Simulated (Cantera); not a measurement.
Cantera run:

```python
import numpy as np
import cantera as ct

gas_names = """
    H2 NH3
""".split()
cond_names = """
    ZrN(s) ZrN(L) Zr(a) Zr(b) Zr(L)
""".split()


# ... load() reads the species with a 1 bar reference pressure and builds the phases ...
species = {s.name: s for s in load("nasa_gas.yaml", gas_names) + load("nasa_condensed.yaml", cond_names)}
# Each term lists the table entries of one substance; the one whose range holds T is used.
reactions = {
    '2 ZrN + 3 H2(g) = 2 NH3(g) + 2 Zr':
        [(-2, ['ZrN(s)', 'ZrN(L)']), (-3, ['H2']), (2, ['NH3']), (2, ['Zr(a)', 'Zr(b)', 'Zr(L)'])],
}


def pick(names, T):
    return next(species[n] for n in names if species[n].thermo.min_temp <= T <= species[n].thermo.max_temp)


results = []
for label, terms in reactions.items():
    print(label)
    print("     T/K   dH/kJ  dS/(J/K)   dG/kJ   log10 K")
    for T in [2125, 2175, 2225, 2275, 2325, 2375, 2425]:
        used = [(nu, pick(names, T)) for nu, names in terms]
        dH = sum(nu * s.thermo.h(T) for nu, s in used) / 1e6
        dS = sum(nu * s.thermo.s(T) for nu, s in used) / 1e3
        dG = dH - T * dS / 1e3
        logK = -dG * 1e6 / (ct.gas_constant * T * np.log(10))
        results.append((label, T, dH, dS, dG, logK, [s.name for _, s in used]))
        print(f"{T:8g} {dH:8.1f} {dS:8.1f} {dG:8.1f} {logK:8.2f}")
```

Output:

```
2 ZrN + 3 H2(g) = 2 NH3(g) + 2 Zr
     T/K   dH/kJ  dS/(J/K)   dG/kJ   log10 K
    2125    601.7    -61.1    731.4   -17.98
    2175    643.7    -41.3    733.5   -17.61
    2225    643.9    -41.2    735.5   -17.27
    2275    644.0    -41.1    737.6   -16.93
    2325    644.2    -41.1    739.6   -16.62
    2375    644.3    -41.0    741.7   -16.31
    2425    644.4    -41.0    743.7   -16.02
```

Standard-state values (1 bar) from the NASA 1993 polynomials, evaluated with Cantera. ZrN: taken at fixed stoichiometry. Condensed species are held in their standard states even where they would react or evaporate.
